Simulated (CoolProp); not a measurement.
The fluid at 298.15 K and 0.12 MPa is throttled through a valve to 0.0441 MPa with no heat exchange. The same conditions are run with several fluids, on thermodynamics alone (safety and materials aside).

Computed with CoolProp (reference Helmholtz-energy equation of state of each fluid (ethanol: Schroeder 2014; acetone: Lemmon 2006; hexamethyldisiloxane (MM): Thol 2016; decamethylcyclopentasiloxane (D5): Thol 2019; tetrahydrofuran: Fiedler 2023)).

```
fluid                              final density (kg/m³)
---------------------------------  ---------------------
ethanol                                              785
acetone                                              785
hexamethyldisiloxane (MM)                            760
decamethylcyclopentasiloxane (D5)                    954
tetrahydrofuran                                      882
```
